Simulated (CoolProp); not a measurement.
A single-stage vapour-compression cycle with the fluid: evaporating at 292.15 K (dew point), condensing at 356.15 K (bubble point), superheat 0 K, subcooling 2 K, compressor efficiency 0.9, no pressure losses. The same conditions are run with several fluids, on thermodynamics alone (safety and materials aside).

Computed with CoolProp (reference Helmholtz-energy equation of state of each fluid (R365MFC: Lemmon 2016; R1234ze(Z): Akasaka 2019; R142b: Lemmon 2006; hydrogen sulfide: Lemmon 2006; n-butane: Bücker 2006; vinyl chloride: Thol 2022)).

```csv
fluid,cooling COP,pressure ratio,discharge temperature (K),refrigerating effect (kJ/kg),volumetric capacity (kJ/m³)
R365MFC,2.85,8.62,356.2,109,302
R1234ze(Z),2.97,6.43,358.3,125,903
R142b,2.86,5.26,360.2,119,1500
hydrogen sulfide,2.57,3.86,422.5,269,7830
n-butane,2.82,5.37,356.1,205,1060
vinyl chloride,3.20,5.03,386.0,228,2070
```

The compression ends wet for: R365MFC; n-butane.
